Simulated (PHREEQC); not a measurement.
Polishing slurry liquid: an equilibrium model

Solution (25 °C and 300 atm): 36 mmol/kgw NH3, 0.0025 mmol/kgw H4SiO4 and 88 mmol/kgw KH2PO4. Closed to the air; pH follows from the charge balance.

All values are PHREEQC results (ion-association model, phreeqc.dat), not measurements.

Question: Give the saturation index SI = log(IAP/K) of Quartz (SiO2), Chalcedony (SiO2), before anything precipitates. Which could form?

Answer: Quartz -1.63; Chalcedony -2.07. All of them are undersaturated. (pH 6.53.)

Under pressure, the constants of complexes without a molar volume in the database are unreliable.

A positive SI says that a solid can form, not how fast.
